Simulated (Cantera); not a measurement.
Input: 1 mol C2F6, 2.3 mol F2, 0.07 mol CH4, held at 577 °C and 0.210 Torr.

Method: chemical equilibrium by Gibbs-energy minimisation in Cantera with the NASA 1993 tables (ideal gas, pure condensed phases). Candidate condensed phases: C, C6H6, C7H8, C8H18; 95 gas species. The feed counts by its element totals alone. Condensed phases not in the tables: fluorocarbon polymer. Gases not in the tables: C2F6 and larger saturated fluorocarbons. Equilibrium is a limit: real reactors are often held back by kinetics, nucleation or transport.

Base state: CF4 0.517, F 0.317, F2 0.0959, HF 0.0699 (mole fractions); condensed: gas only.

### Question
What changes in the equilibrium state with this change: C2F6 replaced by CHF3?

### Answer
```tsv
species	before	after
HF	0.0699	0.320
F	0.317	0.317
CF4	0.517	0.267
F2	0.0959	0.0959
```

### Question
What changes in the equilibrium state with this change: 1.4 mol H2 added?

### Answer
```json
[
 {"species": "HF", "before": "0.0699", "after": "0.621"},
 {"species": "CF4", "before": "0.517", "after": "0.379"},
 {"species": "F", "before": "0.317", "after": "<1e-9"},
 {"species": "F2", "before": "0.0959", "after": "<1e-9"},
 {"species": "C(graphite), mol", "before": "0", "after": "0.190"}
]
```

### Question
What changes in the equilibrium state with this change: C2F6 replaced by CCl4?

### Answer
| species | before | after |
|---|---|---|
| Cl2 | 0 | 0.587 |
| CF4 | 0.517 | 0.317 |
| HF | 0.0699 | 0.0830 |
| F | 0.317 | 7.18e-6 |
| F2 | 0.0959 | <1e-9 |
| ClF | 0 | 0.0119 |
| Cl | 0 | 0.00128 |
